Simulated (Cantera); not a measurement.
Reactions in the system Cl-O-Ti

Source: NASA polynomial tables (part measured, part estimated), evaluated in Cantera. Values are per mole of reaction as written; species without (g) are pure solids or liquids, kept so even where they would boil at 1 bar. TiO: taken at fixed stoichiometry.

2 TiCl3 + 2 TiO = TiO2 + 3 TiCl2

```
T (K)  ΔH° (kJ)  ΔS° (J/K)  ΔG° (kJ)  log10 K
-----  --------  ---------  --------  -------
300        37.6      -36.9      48.7    -8.47
448        36.8      -39.3      54.3    -6.34
473        36.7      -39.4      55.3    -6.11
498        36.7      -39.5      56.3    -5.91
523        36.6      -39.6      57.3    -5.72
548        36.6      -39.6      58.3    -5.56
```

7 TiO2 + 4 TiCl3(g) = 2 Ti4O7 + 3 TiCl4(g)

```json
[
 {"T (K)": "300", "ΔH° (kJ)": "-328.0", "ΔS° (J/K)": "-157.2", "ΔG° (kJ)": "-280.8", "log10 K": "48.90"},
 {"T (K)": "448", "ΔH° (kJ)": "-324.0", "ΔS° (J/K)": "-146.4", "ΔG° (kJ)": "-258.4", "log10 K": "30.13"},
 {"T (K)": "473", "ΔH° (kJ)": "-323.3", "ΔS° (J/K)": "-144.8", "ΔG° (kJ)": "-254.8", "log10 K": "28.14"},
 {"T (K)": "498", "ΔH° (kJ)": "-322.6", "ΔS° (J/K)": "-143.4", "ΔG° (kJ)": "-251.2", "log10 K": "26.35"},
 {"T (K)": "523", "ΔH° (kJ)": "-321.8", "ΔS° (J/K)": "-141.9", "ΔG° (kJ)": "-247.6", "log10 K": "24.73"},
 {"T (K)": "548", "ΔH° (kJ)": "-321.1", "ΔS° (J/K)": "-140.5", "ΔG° (kJ)": "-244.1", "log10 K": "23.27"}
]
```

3 TiCl4 + Ti3O5 = 5 O(g) + 6 TiCl2

| T (K) | ΔH° (kJ) | ΔS° (J/K) | ΔG° (kJ) | log10 K |
|---|---|---|---|---|
| 300 | 3024.6 | 442.3 | 2891.9 | -503.51 |
| 448 | 3014.2 | 414.3 | 2828.6 | -329.80 |
| 473 | 2999.3 | 381.3 | 2819.0 | -311.30 |
| 498 | 2997.8 | 378.1 | 2809.5 | -294.68 |
| 523 | 2996.2 | 375.1 | 2800.1 | -279.65 |
| 548 | 2994.7 | 372.3 | 2790.7 | -266.00 |
